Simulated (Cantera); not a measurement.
Ignition delay

Mixture: C2H4 : O2 : N2 = 1 : 1.5 : 5.64 (molar parts), at 1.00 bar, adiabatic and at constant volume. Ignition delay is the time to a rise of 400 K.

Model: GRI-Mech 3.0 (53 species, 325 reactions), integrated in Cantera. GRI-Mech 3.0 was tuned for natural gas; its chemistry of ethylene as a main component is partial and can be far from experiment. Where the delays flatten at high temperature, the 400 K rule measures the pace of heat release, not the induction time.

```
T0 (K)  delay (ms)
------  ----------
1275         0.137
1350        0.0624
1425        0.0375
1500        0.0256
1575        0.0188
1650        0.0145
1725        0.0116
1800       0.00951
```

- apparent activation energy between 1650 and 1800 K = 70 kJ/mol
